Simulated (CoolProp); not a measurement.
A simple Rankine cycle with R1234ze(Z): condensing at 313.15 K, boiler at 2.2 MPa, turbine inlet 412.3 K, turbine efficiency 0.65, pump efficiency 0.8, no recuperator. Each further row changes one setting.

Computed with CoolProp (reference Helmholtz-energy equation of state, Akasaka 2019).

| case | thermal efficiency (%) | net work (kJ/kg) | heat in (kJ/kg) | turbine exit temperature (K) | volume ratio over the turbine |
|---|---|---|---|---|---|
| as stated | (withheld) | (withheld) | 260 | 350.8 | 8.92 |
| turbine inlet 432.3 K | (withheld) | 30.5 | 287 | 375.3 | 8.39 |
| condensing temperature 305.15 K | 11.5 | 31.0 | 270 | (withheld) | 11.5 |
| boiler pressure 1.54 MPa | 9.2 | 25.2 | (withheld) | 367.6 | (withheld) |
| turbine efficiency 0.55 | 8.8 | (withheld) | 260 | (withheld) | 9.07 |

Task: Fill in the missing entries.

Result: 
- as stated, thermal efficiency (%): 10.5
- as stated, net work (kJ/kg): 27.3
- turbine inlet 432.3 K, thermal efficiency (%): 10.6
- condensing temperature 305.15 K, turbine exit temperature (K): 345.4
- boiler pressure 1.54 MPa, heat in (kJ/kg): 274
- boiler pressure 1.54 MPa, volume ratio over the turbine: 5.65
- turbine efficiency 0.55, net work (kJ/kg): 22.8
- turbine efficiency 0.55, turbine exit temperature (K): 355.4
